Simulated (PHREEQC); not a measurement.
Ca(OH)2 is added in steps, without added water, to 1 kg of water holding 0.02 mol LiOH and 0.00022 mol K2SiO3, at 25 °C. Oxygen alone is held at its pressure in air (log pO2 = -0.68). No CO2 enters from the air. The run lets Portlandite, SiO2(a) precipitate or redissolve, and no other solid.

Base run: PHREEQC, ion-association model, wateq4f.dat. Each further column changes one thing. The table gives CaOH+ (mol/kgw).

| Ca(OH)2 added (mol) | base | K2SiO3 from 0.00022 to 2.2e-05 mol/kgw | K2SiO3 replaced by KBr at the same molality | no solid may form |
|---|---|---|---|---|
| 0 | 0 | 0 | 0 | 0 |
| 0.003 | 0.000555 | 0.000554 | 0.000553 | 0.000555 |
| 0.0045 | 0.000879 | 0.000878 | 0.000877 | 0.000879 |
| 0.0075 | 0.00161 | 0.00161 | 0.00160 | 0.00161 |
| 0.0105 | 0.00243 | 0.00242 | 0.00242 | 0.00243 |
| 0.012 | 0.00287 | 0.00286 | 0.00286 | 0.00287 |
| 0.015 | 0.00351 | 0.00352 | 0.00352 | 0.00380 |
| 0.018 | 0.00351 | 0.00352 | 0.00352 | 0.00480 |
| 0.0195 | 0.00351 | 0.00352 | 0.00352 | 0.00532 |
| 0.0225 | 0.00351 | 0.00352 | 0.00352 | 0.00640 |
| 0.0255 | 0.00351 | 0.00352 | 0.00352 | 0.00754 |
| 0.027 | 0.00351 | 0.00352 | 0.00352 | 0.00812 |
| 0.03 | 0.00351 | 0.00352 | 0.00352 | 0.00932 |

 In at least one series the solution becomes supersaturated in solids that the run did not let form, among them Portlandite. Solids allowed in the column 'K2SiO3 replaced by KBr at the same molality': Portlandite.
